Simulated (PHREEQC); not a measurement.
PHREEQC input (ion-association model, wateq4f.dat):

```
SOLUTION 1
  temp 25
  units mol/kgw
  pH 7 charge
  S(6) 0.780309
  Fe(2) 0.00025
  Mg 5.9e-05
END
```

Output:

```
Initial solution 1.

-----------------------------Solution composition------------------------------

	Elements           Molality       Moles

	Fe(2)             2.500e-04   2.500e-04
	Mg                5.900e-05   5.900e-05
	S(6)              7.803e-01   7.803e-01

----------------------------Description of solution----------------------------

                                       pH  =   0.209      Charge balance
                                       pe  =   4.000
                        Activity of water  =   0.973
                 Ionic strength (mol/kgw)  =   8.746e-01
                       Mass of water (kg)  =   1.000e+00
                 Total alkalinity (eq/kg)  =  -1.560e+00
                       Temperature (°C)  =  25.00
                  Electrical balance (eq)  =   1.552e-12
 Percent error, 100*(Cat-|An|)/(Cat+|An|)  =   0.00
                               Iterations  =  11
                                  Total H  = 1.125724e+02
                                  Total O  = 5.862745e+01

----------------------------Distribution of species----------------------------

                                               Log       Log       Log    mole V
   Species          Molality    Activity  Molality  Activity     Gamma  cm³/mol

   H+              8.269e-01   6.177e-01    -0.083    -0.209    -0.127      0.00
   OH-             2.676e-14   1.576e-14   -13.572   -13.802    -0.230     (0)
   H2O             5.551e+01   9.727e-01     1.744    -0.012     0.000     18.07
Fe(2)         2.500e-04
   FeHSO4+         1.384e-04   1.068e-04    -3.859    -3.971    -0.113     (0)
   Fe+2            9.009e-05   1.921e-05    -4.045    -4.716    -0.671     (0)
   FeSO4           2.150e-05   2.630e-05    -4.667    -4.580     0.087     (0)
   FeOH+           1.475e-14   9.568e-15   -13.831   -14.019    -0.188     (0)
   Fe(OH)2         1.049e-25   1.282e-25   -24.979   -24.892     0.087     (0)
   Fe(OH)3-        1.157e-35   7.503e-36   -34.937   -35.125    -0.188     (0)
H(0)          4.417e-12
   H2              2.208e-12   2.701e-12   -11.656   -11.568     0.087     (0)
Mg            5.900e-05
   Mg+2            4.123e-05   1.204e-05    -4.385    -4.919    -0.534     (0)
   MgSO4           1.777e-05   2.173e-05    -4.750    -4.663     0.087     (0)
   MgOH+           9.935e-17   6.886e-17   -16.003   -16.162    -0.159     (0)
O(0)          0.000e+00
   O2              0.000e+00   0.000e+00   -69.355   -69.267     0.087     (0)
S(6)          7.803e-01
   HSO4-           7.330e-01   4.622e-01    -0.135    -0.335    -0.200     (0)
   SO4-2           4.717e-02   7.697e-03    -1.326    -2.114    -0.787     (0)
   FeHSO4+         1.384e-04   1.068e-04    -3.859    -3.971    -0.113     (0)
   FeSO4           2.150e-05   2.630e-05    -4.667    -4.580     0.087     (0)
   MgSO4           1.777e-05   2.173e-05    -4.750    -4.663     0.087     (0)

------------------------------Saturation indices-------------------------------

  Phase               SI** log IAP   log K(298 K,   1 atm)

  Brucite         -21.36     -4.52   16.84  Mg(OH)2
  Epsomite         -4.98     -7.12   -2.14  MgSO4:7H2O
  H2(g)            -8.42    -11.57   -3.15  H2
  H2O(g)           -1.52     -0.01    1.51  H2O
  Melanterite      -4.70     -6.91   -2.21  FeSO4:7H2O
  O2(g)           -66.37    -69.27   -2.89  O2

**For a gas, SI = log10(fugacity). Fugacity = pressure * phi / 1 atm.
  For ideal gases, phi = 1.
```

This is a speciation only: nothing precipitates in the calculation. The ionic strength is past about 0.7 mol/kgw, beyond the range of this activity model, so the values are rough. Complexes and solids missing from the database can't appear. Rows of some solids may be left out of the saturation table. The pe isn't typed and stays at its default of 4, so the indices of metals, sulfur and redox gases mean little.
